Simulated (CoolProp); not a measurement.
The fluid at 438.79 K and 0.298 MPa is throttled through a valve to 0.126 MPa with no heat exchange. The same conditions are run with several fluids, on thermodynamics alone (safety and materials aside).

Model: reference Helmholtz-energy equation of state of each fluid (tetrahydrofuran: Fiedler 2023; 1-butene: Lemmon 2005; R404A: Lemmon 2003; dimethyl ether: Wu 2011; ethanol: Schroeder 2014), in CoolProp. Blends and air are pseudo-pure fits.

Question: Rank tetrahydrofuran, 1-butene, R404A, dimethyl ether, ethanol by temperature change (K), highest first.

Answer: R404A (-0.9), dimethyl ether (-1.2), 1-butene (-1.3), tetrahydrofuran (-2.1), ethanol (-3.8)

```csv
fluid,final density (kg/m³)
tetrahydrofuran,2.54
1-butene,1.96
R404A,3.40
dimethyl ether,1.61
ethanol,1.63
```
